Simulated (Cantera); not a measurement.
Source: NASA polynomial tables (part measured, part estimated), evaluated in Cantera. Values are per mole of reaction as written; species without (g) are pure solids or liquids, kept so even where they would boil at 1 bar.

2 CHCl3(g) ⇌ C2H2(g) + 6 Cl(g)

```tsv
T (K)	ΔH° (kJ)	ΔS° (J/K)	ΔG° (kJ)	log10 K
300	1161.9	601.0	981.6	-170.91
1100	1179.4	634.5	481.4	-22.86
1150	?	?	?	?
1200	?	?	?	?
1250	?	?	?	?
1300	1180.9	635.8	354.4	-14.24
1350	1181.2	636.0	322.6	-12.48
1400	?	?	?	?
```

Problem. Some entries are withheld; supply them.

Solution. 
- 1150, ΔH° (kJ): 1179.8
- 1150, ΔS° (J/K): 634.9
- 1150, ΔG° (kJ): 449.7
- 1150, log10 K: -20.43
- 1200, ΔH° (kJ): 1180.2
- 1200, ΔS° (J/K): 635.3
- 1200, ΔG° (kJ): 417.9
- 1200, log10 K: -18.19
- 1250, ΔH° (kJ): 1180.6
- 1250, ΔS° (J/K): 635.5
- 1250, ΔG° (kJ): 386.2
- 1250, log10 K: -16.14
- 1400, ΔH° (kJ): 1181.5
- 1400, ΔS° (J/K): 636.2
- 1400, ΔG° (kJ): 290.8
- 1400, log10 K: -10.85
